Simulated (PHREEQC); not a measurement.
Predominance of Ca at 25 °C: total Ca 4e-07 mol/kgw, in an inert sodium salt; pH is set by adding NaOH or an inert acid, and the ionic strength runs from 0.010 to 0.33 mol/kgw over the map. No CO2 enters from the air. The second axis is log10 of total P in mol/kgw; Ca is present as Ca, under 0.21 atm of O2. Solids allowed: Portlandite, Hydroxyapatite. Others were left out.  Each point names the form that holds most of the Ca.

The numbers come from PHREEQC with the ion-association model, wateq4f.dat.

Q: Which form predominates at each of these points? (1) pH 9, log total P -1.2; (2) pH 2.5, log total P -4.2; (3) pH 6.5, log total P -2.2; (4) pH 7.5, log total P -1.2.

A: (1) CaPO4-; (2) Ca+2; (3) Ca+2; (4) CaHPO4 (aq).

Phases and species missing from the database can't appear, and slow reactions may keep a real system off this map. H3PO4, which wateq4f.dat lacks, is added to it with the constant of phreeqc.dat.
